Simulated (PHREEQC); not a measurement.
Part of a PHREEQC output (ion-association model, phreeqc.dat) (species under 1e-09 mol/kgw left out):

```
Initial solution 1.

-----------------------------Solution composition------------------------------

	Elements           Molality       Moles

	Cu(2)             2.600e-01   2.600e-01
	S(6)              2.600e-01   2.600e-01

----------------------------Description of solution----------------------------

                                       pH  =   4.398      Charge balance
                                       pe  =   4.000
    Specific Conductance (µS/cm,  25°C)  = 16660
                        Density (g/cm³)  =   1.03758
                               Volume (L)  =   1.00378
                        Activity of water  =   0.994
                 Ionic strength (mol/kgw)  =   4.820e-01
                       Mass of water (kg)  =   1.000e+00
                 Total alkalinity (eq/kg)  =  -1.237e-14
                       Temperature (°C)  =  25.00
                  Electrical balance (eq)  =   5.493e-13
 Percent error, 100*(Cat-|An|)/(Cat+|An|)  =   0.00
                               Iterations  =  14
                                  Total H  = 1.110128e+02
                                  Total O  = 5.654640e+01

----------------------------Distribution of species----------------------------

                                               Log       Log       Log    mole V
   Species          Molality    Activity  Molality  Activity     Gamma  cm³/mol

   H+              5.224e-05   3.999e-05    -4.282    -4.398    -0.116      0.00
   H2O             5.551e+01   9.935e-01     1.744    -0.003     0.000     18.07
Cu(2)         2.600e-01
   CuSO4           1.394e-01   1.558e-01    -0.856    -0.808     0.048     13.09
   Cu+2            1.204e-01   3.038e-02    -0.919    -1.517    -0.598    -25.45
   Cu2(OH)2+2      8.664e-05   2.493e-05    -4.062    -4.603    -0.541     (0)
   CuOH+           1.156e-05   7.548e-06    -4.937    -5.122    -0.185     (0)
   Cu(OH)2         3.506e-07   3.918e-07    -6.455    -6.407     0.048     (0)
S(6)          2.600e-01
   CuSO4           1.394e-01   1.558e-01    -0.856    -0.808     0.048     13.09
   SO4-2           1.205e-01   2.511e-02    -0.919    -1.600    -0.681     17.01
   HSO4-           1.333e-04   9.763e-05    -3.875    -4.010    -0.135     40.86

------------------------------Saturation indices-------------------------------

  Phase               SI** log IAP   log K(298 K,   1 atm)

  H2(g)           -16.84    -19.95   -3.10  H2
  H2O(g)           -1.51     -0.00    1.50  H2O
  O2(g)           -49.60    -52.49   -2.89  O2

**For a gas, SI = log10(fugacity). Fugacity = pressure * phi / 1 atm.
  For ideal gases, phi = 1.
```

Question: What share of the Cu does its main species hold, and what mean charge does dissolved Cu carry?

Answer: CuSO4 holds 54 % of the Cu; over all its species the charge per Cu is 0.93.

Precipitation was switched off in this run. Rows of some solids may be left out of the saturation table. The pe isn't typed and stays at its default of 4, so the indices of metals, sulfur and redox gases mean little.
